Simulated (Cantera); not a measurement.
Input: 1 mol C₂H₆, 1.3 mol O₂, 11 mol N₂, at 2352 °C and 1.33 mbar.

These are equilibrium values from Cantera (NASA tables, ideal gas, pure condensed phases), not measurements of a reactor. Kinetics and transport are ignored.

| species | before | after |
|---|---|---|
| N₂ | 0.591 | 0.573 |
| H | 0.231 | 0.226 |
| CO | 0.106 | 0.138 |
| O | 0.0192 | <1e-9 |
| HCN | <1e-9 | 0.0140 |
| H₂ | 0.0396 | 0.0376 |
| CN | <1e-9 | 0.00574 |
| OH | 0.00509 | <1e-9 |
| H₂O | 0.00366 | <1e-9 |
| C₃ | <1e-9 | 0.00237 |
| HNC | <1e-9 | 0.00188 |
| CO₂ | 0.00150 | <1e-9 |
| C(graphite), mol | 0 | 2.79 |
Gas species are given as mole fractions.

Q: Which change was made?
A. pressure from 1.33 mbar to 67.0 Pa
B. temperature from 2352 °C to 1652 °C
C. temperature from 2352 °C to 527 °C
D. C₂H₆ replaced by C₆H₆

A: D, C₂H₆ replaced by C₆H₆
